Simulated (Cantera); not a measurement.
Input: 1 mol SiH2Cl2, a varied amount of C2H2, 12 mol H2, equilibrated at 0.0540 bar.

Points: T (K) = 900, 1100, 1300, 1500, 1700, 1900, 2100, 2300, 2500; n(C2H2) (mol) = 0.0062, 0.012, 0.023, 0.043, 0.082, 0.16, 0.3.

Cantera's Mixture.equilibrate('TP', solver="vcs", rtol=1e-11, max_steps=5000) on the NASA tables stopped like this:

```
ERROR: FAILURE its = 5001!

*******************************************************************************
CanteraError thrown by MultiPhase::equilibrate:
VCS solver failed. Return code: -1
*******************************************************************************
```

Question: What got this run through?

Answer: Several could match; the one computed here: The failure is numerical, not chemical. The same input converged with solver="gibbs", rtol=1e-10, max_steps=50000, and the result passed a check of the equilibrium conditions:
```
    900     0.0062  Si(cr) + SiC(b)
    900      0.012  Si(cr) + SiC(b)
    900      0.023  Si(cr) + SiC(b)
    900      0.043  Si(cr) + SiC(b)
    900      0.082  Si(cr) + SiC(b)
    900       0.16  Si(cr) + SiC(b)
    900        0.3  SiC(b)
   1100     0.0062  Si(cr) + SiC(b)
   1100      0.012  Si(cr) + SiC(b)
   1100      0.023  Si(cr) + SiC(b)
   1100      0.043  Si(cr) + SiC(b)
   1100      0.082  Si(cr) + SiC(b)
   1100       0.16  Si(cr) + SiC(b)
   1100        0.3  SiC(b)
   1300     0.0062  Si(cr) + SiC(b)
   1300      0.012  Si(cr) + SiC(b)
   1300      0.023  Si(cr) + SiC(b)
   1300      0.043  Si(cr) + SiC(b)
   1300      0.082  Si(cr) + SiC(b)
   1300       0.16  Si(cr) + SiC(b)
   1300        0.3  Si(cr) + SiC(b)
   1500     0.0062  Si(cr) + SiC(b)
   1500      0.012  Si(cr) + SiC(b)
   1500      0.023  Si(cr) + SiC(b)
   1500      0.043  Si(cr) + SiC(b)
   1500      0.082  Si(cr) + SiC(b)
   1500       0.16  Si(cr) + SiC(b)
   1500        0.3  Si(cr) + SiC(b)
   1700     0.0062  Si(L) + SiC(b)
   1700      0.012  Si(L) + SiC(b)
   1700      0.023  Si(L) + SiC(b)
   1700      0.043  Si(L) + SiC(b)
   1700      0.082  Si(L) + SiC(b)
   1700       0.16  Si(L) + SiC(b)
   1700        0.3  SiC(b)
   1900     0.0062  Si(L) + SiC(b)
   1900      0.012  Si(L) + SiC(b)
   1900      0.023  Si(L) + SiC(b)
   1900      0.043  Si(L) + SiC(b)
   1900      0.082  Si(L) + SiC(b)
   1900       0.16  Si(L) + SiC(b)
   1900        0.3  Si(L) + SiC(b)
   2100     0.0062  Si(L) + SiC(b)
   2100      0.012  Si(L) + SiC(b)
   2100      0.023  Si(L) + SiC(b)
   2100      0.043  Si(L) + SiC(b)
   2100      0.082  Si(L) + SiC(b)
   2100       0.16  Si(L) + SiC(b)
   2100        0.3  Si(L) + SiC(b)
   2300     0.0062  Si(L)
   2300      0.012  Si(L)
   2300      0.023  Si(L) + SiC(b)
   2300      0.043  Si(L) + SiC(b)
   2300      0.082  Si(L) + SiC(b)
   2300       0.16  Si(L) + SiC(b)
   2300        0.3  SiC(b)
   2500     0.0062  gas only
   2500      0.012  gas only
   2500      0.023  gas only
   2500      0.043  gas only
   2500      0.082  gas only
   2500       0.16  SiC(b)
   2500        0.3  SiC(b)
```

The gas is ideal and each condensed phase is pure. Mutual solubility and eutectic melting of coexisting phases are not modelled. The tables' values for SiCl3 are old estimates.
